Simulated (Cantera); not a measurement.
Charge: 1 mol Si, 4.8 mol Br2, 1.3 mol N2, at 90.0 Pa.

Method: chemical equilibrium by Gibbs-energy minimisation in Cantera with the NASA 1993 tables (ideal gas, pure condensed phases). Candidate condensed phases: Br2, Si, Si3N4; 13 gas species. The tables' values for SiBr3 are old estimates; treat these amounts as uncertain. Kinetics and transport are ignored. All values below are at 1448 K.

Base state: Br 0.713, N2 0.157, SiBr4 0.0883, SiBr2 0.0229, SiBr3 0.00944, Br2 0.00908 (mole fractions); condensed: gas only.

### Question
What changes in the equilibrium state with this change: pressure from 90.0 Pa to 74.0 Pa?

### Answer
```tsv
species	before	after
Br	0.713	0.719
N2	0.157	0.154
SiBr4	0.0883	0.0788
SiBr2	0.0229	0.0298
SiBr3	0.00944	0.0102
Br2	0.00908	0.00759
```
